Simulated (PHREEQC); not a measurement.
## Nickel, zinc or cadmium bath: speciation

Solution (20 °C): 0.23 mol Ni(NO3)2, 0.0013 mol Na2SO4 and 0.3 mol HCl per kg of water. Closed to the air; pH follows from the charge balance.

The numbers come from PHREEQC with the ion-association model, wateq4f.dat.

**Question.** Give the saturation index SI = log(IAP/K) of Halite (NaCl), Morenosite (NiSO4:7H2O), before anything precipitates. Which could form?

**Answer.** Halite -5.13; Morenosite -3.40. All of them are undersaturated. (pH 0.65.)

Caution: at this ionic strength the ion-association model is outside its range; a Pitzer model would be the better tool where its parameters exist.

A positive SI says that a solid can form, not how fast.
